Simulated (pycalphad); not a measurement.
## Phase fields of Mn-Ti as a text map

Computed with pycalphad from the COST 507 light-alloy database (1999), at 1 atm. The data set is of 1999 and partly superseded. Kinetics are ignored, which matters at the lower temperatures.

Columns run from 0.2 at.% Ti, then 2 to 98 at.% in steps of 2, to 99.8 at.%; rows are temperatures in °C.

```
 1712 aaaaaaaaaaaaaaaaaaaaaaaaaaaaaaaaaaaaaaaaaaaaaaaaaaa
 1657 aaaaaaaaaaaaaaaaaaaaaaaaaaaaaaaaaaaaaaaaaaaaaaaaaab
 1602 aaaaaaaaaaaaaaaaaaaaaaaaaaaaaaaaaaaaaaaaaaaaaaaacbb
 1547 aaaaaaaaaaaaaaaaaaaaaaaaaaaaaaaaaaaaaaaaaaaaaaccbbb
 1492 aaaaaaaaaaaaaaaaaaaaaaaaaaaaaaaaaaaaaaaaaaaacccbbbb
 1437 aaaaaaaaaaaaaaaaaaaaaaaaaaaaaaaaaaaaaaaaaaccccbbbbb
 1382 aaaaaaaaaaaaaaaaaaaaaaaaaaaaaaaaaaaaaaaacccccbbbbbb
 1327 aaaaaaaaaaaaaaaaaaaaaaaaaaaaaaaaaaaaaacccccbbbbbbbb
 1272 aaaaaaaaaaadddddeeeeddddddaaaaaaaaaacccccbbbbbbbbbb
 1217 bbbbaaafffggghheeeeeeiiiijjjjaaaacccccbbbbbbbbbbbbb
 1162 bbbbkkkkkkggghheeeeeiiiiilllllllllllbbbbbbbbbbbbbbb
 1107 mnnnooooooggghheeeeeiiiiilllllllllllbbbbbbbbbbbbbbb
 1052 nnnnooooooggghheeeeeiiiiillllllllllllbbbbbbbbbbbbbb
  997 nnnnpqrrrrggghheeeeeiiiiillllllllllllbbbbbbbbbbbbbb
  942 nnnppqqrrr???sseeeeiiiiii?ttttttttttttbbbbbbbbbbbbb
  887 nnnpqqquuuuuuuueeeeiiiiii?tttttttttttttbbbbbbbbbbbb
  832 nnpqqqquuuuuuuueeeeiiiiii?tttttttttttttbbbbbbbbbbvv
  777 npqqqquuuuuuuuueeeewwwwww?ttttttttttttttbbbbbbbbvvx
  722 nqqqqquuuuuuuuuueeewwwwww?ttttttttttttttbbbbbbbvvvx
  667 qqqqqquuuuuuuuuueewwwwwww?tttttttttttttttbbbbvvvvvx
  612 qqqqqquuuuuuuuuueewwwwwww?tttttttttttttttbbbvvvvvvx
  557 qqqqqquuuuuuuuuueewwwwwww?ttttttttttttttttvvvvvvvvx
  502 qqqqqquuuuuuuuuueewwwwwww?yyyyyyyyyyyyyyyyyyyyyyyyx
  447 qqqqqquuuuuuuuuuuewwwwwww?yyyyyyyyyyyyyyyyyyyyyyyyy
  392 qqqqquuuuuuuuuuuuewwwwwww?yyyyyyyyyyyyyyyyyyyyyyyyy
  337 qqqqquuuuuuuuuuuuewwwwwww?yyyyyyyyyyyyyyyyyyyyyyyyy
  282 qqqqquuuuuuuuuuuuwwwwwwww?yyyyyyyyyyyyyyyyyyyyyyyyy
  227 qqqqquuuuuuuuuuuuwwwwwwww?yyyyyyyyyyyyyyyyyyyyyyyyy
```

Key: a = LIQUID; b = BCC_A2; c = BCC_A2 + LIQUID; d = LAVES_C14 + LIQUID; e = LAVES_C14; f = LIQUID + MN4TI; g = MN3TI + MN4TI; h = LAVES_C14 + MN3TI; i = BETA_TIMN + LAVES_C14; j = BETA_TIMN + LIQUID; k = BCC_A2 + MN4TI; l = BCC_A2 + BETA_TIMN; m = FCC_A1; n = CUB_A13; o = CUB_A13 + MN4TI; p = CBCC_A12 + CUB_A13; q = CBCC_A12; r = CBCC_A12 + MN4TI; s = LAVES_C14 + MN4TI; t = ALPHA_TIMN + BCC_A2; u = CBCC_A12 + LAVES_C14; v = BCC_A2 + HCP_A3; w = ALPHA_TIMN + LAVES_C14; x = HCP_A3; y = ALPHA_TIMN + HCP_A3.

Database names, with the compositions (at.%) that they take in these runs: LAVES_C14: Mn 60-71 Ti 29-40; MN3TI: Mn 75 Ti 25; MN4TI: Mn 82 Ti 18; BETA_TIMN: Mn 52 Ti 48; ALPHA_TIMN: Mn 50 Ti 50. FCC_A1 is fcc; BCC_A2 is bcc; HCP_A3 is hcp; CBCC_A12 is α-Mn; CUB_A13 is β-Mn.
